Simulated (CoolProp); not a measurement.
The fluid at 298.15 K and 0.122 MPa expands adiabatically to 0.0224 MPa with isentropic efficiency 0.9. The same conditions are run with several fluids, on thermodynamics alone (safety and materials aside).

The numbers come from the reference Helmholtz-energy equation of state of each fluid (isobutane: Bücker 2006; propylene: Lemmon 2013; CH2F2 (R32): Tillner-Roth 1997; R1234ze(E): Thol 2016; R236EA: Rui 2013) in CoolProp.

```
fluid        work (kJ/kg)  final temperature (K)  final density (kg/m³)
-----------  ------------  ---------------------  ---------------------
isobutane            59.1                  258.5                  0.611
propylene               …                      …                  0.473
CH2F2 (R32)          60.6                      …                      …
R1234ze(E)              …                  260.4                   1.19
R236EA                  …                      …                   1.55
```

Question: Some entries are withheld; supply them.

Answer: 
- propylene, work (kJ/kg): 79.2
- propylene, final temperature (K): 241.1
- CH2F2 (R32), final temperature (K): 218.0
- CH2F2 (R32), final density (kg/m³): 0.649
- R1234ze(E), work (kJ/kg): 30.3
- R236EA, work (kJ/kg): 22.9
- R236EA, final temperature (K): 268.0
